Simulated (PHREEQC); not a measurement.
PHREEQC input (Pitzer model, pitzer.dat):

```
SOLUTION 1
  temp 24
  units mol/kgw
  pH 7 charge
  S(6) 0.89
  Na 1.56
  Mg 0.16
  Cl 0.1
END
```

Output:

```
Initial solution 1.

-----------------------------Solution composition------------------------------

	Elements           Molality       Moles

	Cl                1.000e-01   1.000e-01
	Mg                1.600e-01   1.600e-01
	Na                1.560e+00   1.560e+00
	S(6)              8.900e-01   8.900e-01

----------------------------Description of solution----------------------------

                                       pH  =   7.016      Charge balance
                                       pe  =   4.000
    Specific Conductance (µS/cm,  24°C)  = 72671
                        Density (g/cm³)  =   1.10403
                               Volume (L)  =   1.02243
                        Activity of water  =   0.968
                 Ionic strength (mol/kgw)  =   2.930e+00
                       Mass of water (kg)  =   1.000e+00
                 Total alkalinity (eq/kg)  =   6.179e-15
                       Temperature (°C)  =  24.00
                  Electrical balance (eq)  =  -9.818e-10
 Percent error, 100*(Cat-|An|)/(Cat+|An|)  =  -0.00
                               Iterations  =  10
                         Gamma iterations  =   4
                      Osmotic coefficient  =   0.66249
                         Density of water  =   0.99729
                                  Total H  = 1.110124e+02
                                  Total O  = 5.906622e+01

----------------------------Distribution of species----------------------------

                                                    MacInnes  MacInnes
                                MacInnes       Log       Log       Log    mole V
   Species          Molality    Activity  Molality  Activity     Gamma  cm³/mol

   OH-             2.133e-07   9.413e-08    -6.671    -7.026    -0.355      0.62
   H+              2.014e-07   9.643e-08    -6.696    -7.016    -0.320      0.00
   H2O             5.551e+01   9.682e-01     1.744    -0.014     0.000     18.06
Cl            1.000e-01
   Cl-             1.000e-01   5.686e-02    -1.000    -1.245    -0.245     19.50
Mg            1.600e-01
   Mg+2            1.600e-01   1.435e-02    -0.796    -1.843    -1.047    -19.14
   MgOH+           5.573e-07   2.049e-07    -6.254    -6.688    -0.434     (0)
Na            1.560e+00
   Na+             1.560e+00   7.826e-01     0.193    -0.106    -0.300      0.43
S(6)          8.900e-01
   SO4-2           8.900e-01   3.382e-02    -0.051    -1.471    -1.420     22.66
   HSO4-           5.693e-07   3.022e-07    -6.245    -6.520    -0.275     41.54

------------------------------Saturation indices-------------------------------

  Phase               SI** log IAP   log K(297 K,   1 atm)

  Bischofite       -9.02     -4.42    4.61  MgCl2:6H2O
  Brucite          -5.00    -15.90  -10.89  Mg(OH)2
  Epsomite         -1.56     -3.41   -1.86  MgSO4:7H2O
  H2O(g)           -1.54     -0.01    1.53  H2O
  Halite           -2.93     -1.35    1.58  NaCl
  Hexahydrite      -1.83     -3.40   -1.57  MgSO4:6H2O
  Kieserite        -3.08     -3.33   -0.25  MgSO4:H2O
  Leonhardite      -2.48     -3.37   -0.89  MgSO4:4H2O
  MgCl2_2H2O      -19.00     -4.36   14.64  MgCl2:2H2O
  MgCl2_4H2O      -11.39     -4.39    7.00  MgCl2:4H2O
  Mirabilite       -0.54     -1.82   -1.28  Na2SO4:10H2O
  Pentahydrite     -2.10     -3.38   -1.28  MgSO4:5H2O
  Thenardite       -1.39     -1.68   -0.30  Na2SO4

**For a gas, SI = log10(fugacity). Fugacity = pressure * phi / 1 atm.
  For ideal gases, phi = 1.
```

Precipitation was switched off in this run. Rows of some solids may be left out of the saturation table. The pe isn't typed and stays at its default of 4, so the indices of metals, sulfur and redox gases mean little.
